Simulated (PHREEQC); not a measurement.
PHREEQC input (Pitzer model, pitzer.dat):

```
SOLUTION 1
  temp 20
  units mol/kgw
  pH 7 charge
  C(4) 0.3
  Na 0.622
  B 0.044
END
```

Output (species under 1e-08 mol/kgw left out):

```
Initial solution 1.

-----------------------------Solution composition------------------------------

	Elements           Molality       Moles

	B                 4.400e-02   4.400e-02
	C(4)              3.000e-01   3.000e-01
	Na                6.220e-01   6.220e-01

----------------------------Description of solution----------------------------

                                       pH  =  10.839      Charge balance
                                       pe  =   4.000
    Specific Conductance (µS/cm,  20°C)  = 33353
                        Density (g/cm³)  =   1.03379
                               Volume (L)  =   1.00194
                        Activity of water  =   0.987
                 Ionic strength (mol/kgw)  =   8.999e-01
                       Mass of water (kg)  =   1.000e+00
                 Total alkalinity (eq/kg)  =   6.220e-01
                       Total CO2 (mol/kg)  =   3.000e-01
                       Temperature (°C)  =  20.00
                  Electrical balance (eq)  =  -2.678e-09
 Percent error, 100*(Cat-|An|)/(Cat+|An|)  =  -0.00
                               Iterations  =  17
                         Gamma iterations  =   4
                      Osmotic coefficient  =   0.75994
                         Density of water  =   0.99820
                                  Total H  = 1.112106e+02
                                  Total O  = 5.658229e+01

----------------------------Distribution of species----------------------------

                                                    MacInnes  MacInnes
                                MacInnes       Log       Log       Log    mole V
   Species          Molality    Activity  Molality  Activity     Gamma  cm³/mol

   OH-             7.110e-04   4.665e-04    -3.148    -3.331    -0.183     -2.52
   H2O             5.551e+01   9.869e-01     1.744    -0.006     0.000     18.05
B             4.400e-02
   B(OH)4-         4.337e-02   2.171e-02    -1.363    -1.663    -0.300     (0)
   B(OH)3          6.234e-04   5.525e-04    -3.205    -3.258    -0.052     38.83
   B3O3(OH)4-      1.074e-06   3.546e-07    -5.969    -6.450    -0.481     (0)
   B4O5(OH)4-2     6.313e-07   3.396e-08    -6.200    -7.469    -1.269     (0)
C(4)          3.000e-01
   CO3-2           2.779e-01   3.583e-02    -0.556    -1.446    -0.890     -0.37
   HCO3-           2.208e-02   1.262e-02    -1.656    -1.899    -0.243     26.76
   CO2             3.919e-07   4.356e-07    -6.407    -6.361     0.046     34.19
Na            6.220e-01
   Na+             6.220e-01   3.557e-01    -0.206    -0.449    -0.243     -0.60

------------------------------Saturation indices-------------------------------

  Phase               SI** log IAP   log K(293 K,   1 atm)

  Borax            -4.74      7.72   12.46  Na2(B4O5(OH)4):8H2O
  Boric_acid,s     -3.23     -3.26   -0.03  B(OH)3
  CO2(g)           -4.95     -6.36   -1.41  CO2
  H2O(g)           -1.64     -0.01    1.63  H2O
  NaB5O8:5H2O     -11.78     -5.89    5.89  NaB5O8:5H2O
  NaBO2:4H2O       -2.45      7.12    9.57  NaBO2:4H2O
  Nahcolite        -1.99    -12.73  -10.74  NaHCO3
  Natron           -1.58     -2.40   -0.82  Na2CO3:10H2O
  Trona            -3.71    -15.09  -11.38  Na3H(CO3)2:2H2O

**For a gas, SI = log10(fugacity). Fugacity = pressure * phi / 1 atm.
  For ideal gases, phi = 1.
```

No solid was allowed to form. Complexes and solids missing from the database can't appear. Rows of some solids may be left out of the saturation table. The pe isn't typed and stays at its default of 4, so the indices of metals, sulfur and redox gases mean little. The printed conductance leaves out ions that have no diffusion coefficient in the database.
